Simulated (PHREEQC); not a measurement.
Part of a PHREEQC output (ion-association model, phreeqc.dat) (species under 1e-09 mol/kgw left out):

```
Initial solution 1.

-----------------------------Solution composition------------------------------

	Elements           Molality       Moles

	C(4)              1.600e-04   1.600e-04
	Li                7.000e-02   7.000e-02
	S(6)              3.500e-02   3.500e-02

----------------------------Description of solution----------------------------

                                       pH  =   5.253      Charge balance
                                       pe  =   4.000
    Specific Conductance (µS/cm,  25°C)  = 5679
                        Density (g/cm³)  =   1.00047
                               Volume (L)  =   1.00339
                        Activity of water  =   0.998
                 Ionic strength (mol/kgw)  =   9.803e-02
                       Mass of water (kg)  =   1.000e+00
                 Total alkalinity (eq/kg)  =   7.701e-16
                       Total CO2 (mol/kg)  =   1.600e-04
                       Temperature (°C)  =  25.00
                  Electrical balance (eq)  =  -1.027e-15
 Percent error, 100*(Cat-|An|)/(Cat+|An|)  =  -0.00
                               Iterations  =   7
                                  Total H  = 1.110125e+02
                                  Total O  = 5.564655e+01

----------------------------Distribution of species----------------------------

                                               Log       Log       Log    mole V
   Species          Molality    Activity  Molality  Activity     Gamma  cm³/mol

   H+              6.755e-06   5.581e-06    -5.170    -5.253    -0.083      0.00
   OH-             2.373e-09   1.810e-09    -8.625    -8.742    -0.117     -3.74
   H2O             5.551e+01   9.983e-01     1.744    -0.001     0.000     18.07
C(4)          1.600e-04
   CO2             1.450e-04   1.484e-04    -3.838    -3.829     0.010     34.43
   HCO3-           1.495e-05   1.180e-05    -4.825    -4.928    -0.103     25.17
Li            7.000e-02
   Li+             6.651e-02   5.299e-02    -1.177    -1.276    -0.099     -1.15
   LiSO4-          3.486e-03   2.734e-03    -2.458    -2.563    -0.105     (0)
S(6)          3.500e-02
   SO4-2           3.151e-02   1.182e-02    -1.502    -1.927    -0.426     15.57
   LiSO4-          3.486e-03   2.734e-03    -2.458    -2.563    -0.105     (0)
   HSO4-           8.199e-06   6.414e-06    -5.086    -5.193    -0.107     40.53

------------------------------Saturation indices-------------------------------

  Phase               SI** log IAP   log K(298 K,   1 atm)

  CO2(g)           -2.36     -3.83   -1.47  CO2
  H2(g)           -18.56    -21.66   -3.10  H2
  H2O(g)           -1.50     -0.00    1.50  H2O
  O2(g)           -46.18    -49.07   -2.89  O2

**For a gas, SI = log10(fugacity). Fugacity = pressure * phi / 1 atm.
  For ideal gases, phi = 1.
```

Question: What share of the S does its main species hold, and what mean charge does dissolved S carry?

Answer: SO4-2 holds 90 % of the S; over all its species the charge per S is -1.90.

No solid was allowed to form. Rows of some solids may be left out of the saturation table. The pe isn't typed and stays at its default of 4, so the indices of metals, sulfur and redox gases mean little. The printed conductance leaves out ions that have no diffusion coefficient in the database.
